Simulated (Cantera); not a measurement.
**Adiabatic ignition**

An adiabatic, constant-volume homogeneous reactor starts with C₃H₈ : O₂ : N₂ = 1 : 3.33 : 12.5 (molar parts), equivalence ratio 1.5, at 1125 K and 0.440 bar.

Computed with Cantera and GRI-Mech 3.0 (53 species, 325 reactions). GRI-Mech 3.0 was tuned for natural gas; its chemistry of propane as a main component is partial and can be far from experiment.

```json
[
 {"t (s)": "2.00e-6", "T (K)": "1125", "P (bar)": "0.440", "x C₃H₈": "0.0594", "x O₂": "0.198", "x O": "2.66e-11", "x C₂H₂": "<1e-12", "x H₂O₂": "3.71e-12", "x CH₂CO": "<1e-12"},
 {"t (s)": "5.92e-6", "T (K)": "1125", "P (bar)": "0.440", "x C₃H₈": "0.0594", "x O₂": "0.198", "x O": "1.23e-10", "x C₂H₂": "<1e-12", "x H₂O₂": "7.87e-11", "x CH₂CO": "<1e-12"},
 {"t (s)": "1.75e-5", "T (K)": "1125", "P (bar)": "0.440", "x C₃H₈": "0.0594", "x O₂": "0.198", "x O": "2.36e-10", "x C₂H₂": "<1e-12", "x H₂O₂": "1.40e-9", "x CH₂CO": "<1e-12"},
 {"t (s)": "5.18e-5", "T (K)": "1125", "P (bar)": "0.440", "x C₃H₈": "0.0594", "x O₂": "0.198", "x O": "2.98e-10", "x C₂H₂": "<1e-12", "x H₂O₂": "1.81e-8", "x CH₂CO": "<1e-12"},
 {"t (s)": "0.000153", "T (K)": "1125", "P (bar)": "0.440", "x C₃H₈": "0.0594", "x O₂": "0.198", "x O": "5.11e-10", "x C₂H₂": "1.86e-12", "x H₂O₂": "1.78e-7", "x CH₂CO": "2.01e-11"},
 {"t (s)": "0.000453", "T (K)": "1125", "P (bar)": "0.440", "x C₃H₈": "0.0594", "x O₂": "0.198", "x O": "1.62e-9", "x C₂H₂": "7.28e-11", "x H₂O₂": "1.32e-6", "x CH₂CO": "9.55e-10"},
 {"t (s)": "0.00134", "T (K)": "1125", "P (bar)": "0.440", "x C₃H₈": "0.0592", "x O₂": "0.198", "x O": "2.78e-9", "x C₂H₂": "3.02e-9", "x H₂O₂": "3.91e-6", "x CH₂CO": "4.20e-8"},
 {"t (s)": "0.00397", "T (K)": "1125", "P (bar)": "0.440", "x C₃H₈": "0.0588", "x O₂": "0.198", "x O": "3.16e-9", "x C₂H₂": "4.49e-8", "x H₂O₂": "5.77e-6", "x CH₂CO": "6.28e-7"},
 {"t (s)": "0.0117", "T (K)": "1126", "P (bar)": "0.441", "x C₃H₈": "0.0572", "x O₂": "0.197", "x O": "4.66e-9", "x C₂H₂": "5.15e-7", "x H₂O₂": "8.50e-6", "x CH₂CO": "7.29e-6"},
 {"t (s)": "0.0347", "T (K)": "1139", "P (bar)": "0.450", "x C₃H₈": "0.0487", "x O₂": "0.191", "x O": "2.40e-8", "x C₂H₂": "1.01e-5", "x H₂O₂": "2.98e-5", "x CH₂CO": "0.000146"},
 {"t (s)": "0.103", "T (K)": "2786", "P (bar)": "1.29", "x C₃H₈": "<1e-12", "x O₂": "0.00164", "x O": "0.00184", "x C₂H₂": "<1e-12", "x H₂O₂": "7.28e-8", "x CH₂CO": "<1e-12"},
 {"t (s)": "0.304", "T (K)": "2786", "P (bar)": "1.29", "x C₃H₈": "<1e-12", "x O₂": "0.00164", "x O": "0.00184", "x C₂H₂": "<1e-12", "x H₂O₂": "7.28e-8", "x CH₂CO": "<1e-12"},
 {"t (s)": "0.900", "T (K)": "2786", "P (bar)": "1.29", "x C₃H₈": "<1e-12", "x O₂": "0.00164", "x O": "0.00184", "x C₂H₂": "<1e-12", "x H₂O₂": "7.28e-8", "x CH₂CO": "<1e-12"}
]
```
x: mole fraction; the columns are a selection and need not sum to one.

- time of steepest temperature rise: 43.7 ms
- temperature at 0.900 s: 2786 K
- equilibrium temperature: 2786 K
- x(C₃H₈) at 0.900 s: <1e-12 (gas-phase equilibrium <1e-12)
- x(O₂) at 0.900 s: 0.00164 (gas-phase equilibrium 0.00164)
- x(O) at 0.900 s: 0.00184 (gas-phase equilibrium 0.00184)
